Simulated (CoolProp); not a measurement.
The fluid at 298.15 K and 5.12 MPa flows at 0.32 m/s in a round tube of 50 mm bore and 0.25 µm roughness, fully developed (64/Re and Nu = 3.66 if laminar; Colebrook and Gnielinski if turbulent). The same conditions are run with several fluids, on thermodynamics alone (safety and materials aside).

Model: reference Helmholtz-energy equation of state of each fluid (R13: Platzer 1990; R125: Lemmon 2005; R227EA: Lemmon 2016; sulfur hexafluoride: Guder 2009; R1234yf: Lemmon 2022), in CoolProp. The equations of Platzer and Polt are older, rougher fits.

| fluid | Reynolds number | Darcy friction factor | pressure drop (Pa/m) | heat-transfer coefficient (W/(m² K)) | mass flow (kg/h) |
|---|---|---|---|---|---|
| R13 | 217000 | 0.0154 | 15.4 | (withheld) | (withheld) |
| R125 | 123000 | 0.0173 | 21.9 | (withheld) | 2800 |
| R227EA | 85100 | (withheld) | 27.1 | 557 | 3210 |
| sulfur hexafluoride | 164000 | 0.0163 | 23.9 | 672 | 3240 |
| R1234yf | (withheld) | 0.0177 | 20.3 | 614 | 2540 |

Task: Complete the blanks.

Result: 
- R13, heat-transfer coefficient (W/(m² K)): 623
- R13, mass flow (kg/h): 2210
- R125, heat-transfer coefficient (W/(m² K)): 644
- R227EA, Darcy friction factor: 0.0186
- R1234yf, Reynolds number: 110000

Transport values come from each fluid's own correlations; those of R13, R227EA, R1234yf are estimates that may be off by 10 % or more.
